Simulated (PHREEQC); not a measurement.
PHREEQC input (ion-association model, phreeqc.dat):

```
SOLUTION 1
  temp 29
  units mol/kgw
  pH 7 charge
  Na 0.00042
  S(6) 0.054
  Fe(2) 0.054
END
```

Output (species under 1e-10 mol/kgw left out):

```
Initial solution 1.

-----------------------------Solution composition------------------------------

	Elements           Molality       Moles

	Fe(2)             5.400e-02   5.400e-02
	Na                4.200e-04   4.200e-04
	S(6)              5.400e-02   5.400e-02

----------------------------Description of solution----------------------------

                                       pH  =   7.819      Charge balance
                                       pe  =   4.000
    Specific Conductance (µS/cm,  29°C)  = 6121
                        Density (g/cm³)  =   1.00393
                               Volume (L)  =   1.00427
                        Activity of water  =   0.999
                 Ionic strength (mol/kgw)  =   1.241e-01
                       Mass of water (kg)  =   1.000e+00
                 Total alkalinity (eq/kg)  =   4.200e-04
                       Temperature (°C)  =  29.00
                  Electrical balance (eq)  =   1.582e-14
 Percent error, 100*(Cat-|An|)/(Cat+|An|)  =   0.00
                               Iterations  =   9
                                  Total H  = 1.110129e+02
                                  Total O  = 5.572264e+01

----------------------------Distribution of species----------------------------

                                               Log       Log       Log    mole V
   Species          Molality    Activity  Molality  Activity     Gamma  cm³/mol

   OH-             1.208e-06   8.984e-07    -5.918    -6.047    -0.129     -3.53
   H+              1.860e-08   1.517e-08    -7.730    -7.819    -0.089      0.00
   H2O             5.551e+01   9.985e-01     1.744    -0.001     0.000     18.09
Fe(2)         5.400e-02
   Fe+2            3.071e-02   1.150e-02    -1.513    -1.939    -0.427    -21.15
   FeSO4           2.287e-02   2.353e-02    -1.641    -1.628     0.012     15.01
   FeOH+           4.183e-04   3.214e-04    -3.378    -3.493    -0.115     (0)
   Fe(OH)2         2.467e-07   2.538e-07    -6.608    -6.595     0.012     (0)
   FeHSO4+         3.107e-09   2.386e-09    -8.508    -8.622    -0.115     (0)
   Fe(OH)3-        8.399e-10   6.453e-10    -9.076    -9.190    -0.115     (0)
Na            4.200e-04
   Na+             3.982e-04   3.072e-04    -3.400    -3.513    -0.113     -0.86
   NaSO4-          2.185e-05   1.691e-05    -4.661    -4.772    -0.111     16.54
S(6)          5.400e-02
   SO4-2           3.111e-02   1.071e-02    -1.507    -1.970    -0.463     16.22
   FeSO4           2.287e-02   2.353e-02    -1.641    -1.628     0.012     15.01
   NaSO4-          2.185e-05   1.691e-05    -4.661    -4.772    -0.111     16.54
   HSO4-           2.248e-08   1.726e-08    -7.648    -7.763    -0.115     40.82
   FeHSO4+         3.107e-09   2.386e-09    -8.508    -8.622    -0.115     (0)

------------------------------Saturation indices-------------------------------

  Phase               SI** log IAP   log K(302 K,   1 atm)

  H2(g)           -23.70    -26.81   -3.11  H2
  H2O(g)           -1.40     -0.00    1.40  H2O
  Melanterite      -1.75     -3.91   -2.16  FeSO4:7H2O
  O2(g)           -34.58    -37.50   -2.92  O2

**For a gas, SI = log10(fugacity). Fugacity = pressure * phi / 1 atm.
  For ideal gases, phi = 1.
```

No solid was allowed to form. Complexes and solids missing from the database can't appear. Rows of some solids may be left out of the saturation table. The pe isn't typed and stays at its default of 4, so the indices of metals, sulfur and redox gases mean little.
